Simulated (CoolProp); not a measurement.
The fluid at 293.15 K and 0.568 MPa (stagnation) flows isentropically through a choked orifice. The same conditions are run with several fluids, on thermodynamics alone (safety and materials aside).

Model: reference Helmholtz-energy equation of state of each fluid (CH2F2 (R32): Tillner-Roth 1997; normal hydrogen: Leachman 2009; CH3F (R41): Lemmon 2006; oxygen: Schmidt 1985; R1123: Akasaka 2020), in CoolProp.

**Question.** Rank CH2F2 (R32), normal hydrogen, CH3F (R41), oxygen, R1123 by throat to inlet pressure ratio, highest first.

**Answer.** R1123 (0.581), CH2F2 (R32) (0.556), CH3F (R41) (0.547), oxygen (0.528), normal hydrogen (0.524)

| fluid | mass flux (kg/(m² s)) | throat temperature (K) |
|---|---|---|
| CH2F2 (R32) | 1790 | 260.0 |
| normal hydrogen | 355 | 242.9 |
| CH3F (R41) | 1450 | 254.9 |
| oxygen | 1410 | 244.3 |
| R1123 | 2150 | 272.5 |
